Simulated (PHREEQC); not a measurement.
Part of a PHREEQC output (ion-association model, wateq4f.dat) (species under 1e-09 mol/kgw left out):

```
Initial solution 1.

-----------------------------Solution composition------------------------------

	Elements           Molality       Moles

	Sr                3.200e-02   3.200e-02

----------------------------Description of solution----------------------------

                                       pH  =  12.669      Charge balance
                                       pe  =   4.000
                        Activity of water  =   0.998
                 Ionic strength (mol/kgw)  =   8.900e-02
                       Mass of water (kg)  =   1.000e+00
                 Total alkalinity (eq/kg)  =   6.400e-02
                       Temperature (°C)  =  25.00
                  Electrical balance (eq)  =  -9.024e-15
 Percent error, 100*(Cat-|An|)/(Cat+|An|)  =  -0.00
                               Iterations  =   8
                                  Total H  = 1.110764e+02
                                  Total O  = 5.557022e+01

----------------------------Distribution of species----------------------------

                                               Log       Log       Log    mole V
   Species          Molality    Activity  Molality  Activity     Gamma  cm³/mol

   OH-             6.050e-02   4.661e-02    -1.218    -1.332    -0.113     (0)
   H2O             5.551e+01   9.984e-01     1.744    -0.001     0.000     18.07
Sr            3.200e-02
   Sr+2            2.850e-02   1.159e-02    -1.545    -1.936    -0.391     (0)
   SrOH+           3.500e-03   2.767e-03    -2.456    -2.558    -0.102     (0)

------------------------------Saturation indices-------------------------------

  Phase               SI** log IAP   log K(298 K,   1 atm)

  H2(g)           -33.34    -36.49   -3.15  H2
  H2O(g)           -1.51     -0.00    1.51  H2O
  O2(g)           -16.51    -19.41   -2.89  O2

**For a gas, SI = log10(fugacity). Fugacity = pressure * phi / 1 atm.
  For ideal gases, phi = 1.
```

Task: What share of the Sr does its main species hold, and what mean charge does dissolved Sr carry?

Result: Sr+2 holds 89 % of the Sr; over all its species the charge per Sr is 1.89.

No solid was allowed to form. Rows of some solids may be left out of the saturation table. The pe isn't typed and stays at its default of 4, so the indices of metals, sulfur and redox gases mean little.
